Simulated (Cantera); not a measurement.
Reactions in the system C-Cl-Ti

Source: NASA polynomial tables (part measured, part estimated), evaluated in Cantera. Values are per mole of reaction as written; species without (g) are pure solids or liquids, kept so even where they would boil at 1 bar. TiC: taken at fixed stoichiometry.

TiC + Cl₂(g) = TiCl₂ + C

```csv
T (K),ΔH° (kJ),ΔS° (J/K),ΔG° (kJ),log10 K
300,-331.4,-154.2,-285.1,49.64
823,-325.5,-143.2,-207.6,13.17
848,-325.1,-142.8,-204.0,12.57
873,-324.7,-142.3,-200.4,11.99
898,-324.3,-141.8,-196.9,11.45
923,-323.8,-141.4,-193.3,10.94
948,-323.4,-140.9,-189.8,10.46
973,-322.9,-140.4,-186.3,10.00
998,-322.5,-139.9,-182.8,9.57
```
